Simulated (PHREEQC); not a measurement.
0.022 mol of Quartz (SiO2) reacts with 1 kg of water at 40 °C by the database's rate law, with 1.1 m² per mol, salt factor 1. Oxygen is held at 0.21 atm. CO2 is held at log p = -1.5 (atm). Precipitation was switched off in this run.

Equilibrium calculation in PHREEQC: ion-association model, phreeqc.dat.

```tsv
time (s)	pH	dissolved Si (mol/kgw)	SI of Quartz
1250000	4.71	3.50e-9	-4.69
2500000	4.71	7.00e-9	-4.38
3750000	4.71	1.05e-8	-4.21
5000000	4.71	1.40e-8	-4.08
6250000	4.71	1.75e-8	-3.99
7500000	4.71	2.10e-8	-3.91
8750000	4.71	2.45e-8	-3.84
1.00e7	4.71	2.80e-8	-3.78
1.12e7	4.71	3.15e-8	-3.73
1.25e7	4.71	3.50e-8	-3.69
1.38e7	4.71	3.85e-8	-3.64
1.50e7	4.71	4.20e-8	-3.61
1.62e7	4.71	4.55e-8	-3.57
1.75e7	4.71	4.90e-8	-3.54
1.88e7	4.71	5.25e-8	-3.51
2.00e7	4.71	5.60e-8	-3.48
```

Species that the database lacks are ignored. At this temperature some constants are extrapolated from 25 °C, and those without enthalpy data are left unchanged.
